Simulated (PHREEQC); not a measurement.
Na2CO3 is added in steps, without added water, to 1 kg of water holding 11 mmol/kgw HF, 10 mmol/kgw (CH3)4NF and 0.076 mmol/kgw H3PO4, at 31 °C. O2 is buffered at 0.21 atm. No CO2 enters from the air. The run lets Nahcolite, Natron precipitate or redissolve, and no other solid.

Base run: PHREEQC, ion-association model, wateq4f.dat. Each further column changes one thing. The table gives HF (mol/kgw).

| Na2CO3 added (mol) | base | metal-ligand complexes left out | Davies equation for every ion | all activity coefficients set to 1 | database phreeqc.dat |
|---|---|---|---|---|---|
| 0 | 0.00960 | 0.00960 | 0.00959 | 0.00971 | 0.00995 |
| 0.001875 | 0.00644 | 0.00644 | 0.00644 | 0.00651 | 0.00660 |
| 0.004375 | 0.00209 | 0.00209 | 0.00209 | 0.00211 | 0.00211 |
| 0.00625 | 5.29e-5 | 5.29e-5 | 5.35e-5 | 5.35e-5 | 5.29e-5 |
| 0.008125 | 9.42e-6 | 9.41e-6 | 9.54e-6 | 9.52e-6 | 9.41e-6 |
| 0.01063 | 8.89e-7 | 8.77e-7 | 9.03e-7 | 8.88e-7 | 8.89e-7 |
| 0.0125 | 2.67e-8 | 2.10e-8 | 2.74e-8 | 2.39e-8 | 2.68e-8 |
| 0.01438 | 1.17e-8 | 9.04e-9 | 1.21e-8 | 1.05e-8 | 1.18e-8 |
| 0.01688 | 6.90e-9 | 5.21e-9 | 7.11e-9 | 6.27e-9 | 6.93e-9 |
| 0.01875 | 5.35e-9 | 3.98e-9 | 5.52e-9 | 4.90e-9 | 5.37e-9 |
| 0.02063 | 4.41e-9 | 3.24e-9 | 4.56e-9 | 4.07e-9 | 4.43e-9 |
| 0.02312 | 3.61e-9 | 2.60e-9 | 3.73e-9 | 3.36e-9 | 3.62e-9 |
| 0.025 | 3.19e-9 | 2.27e-9 | 3.30e-9 | 2.99e-9 | 3.21e-9 |

(CH3)4N+ isn't in the database: it is added as a free cation with an ion size of 4 Å. H3PO4, which wateq4f.dat lacks, is added to it with the constant of phreeqc.dat. phreeqc.dat and wateq4f.dat share most of their constants, so their agreement is no independent check.
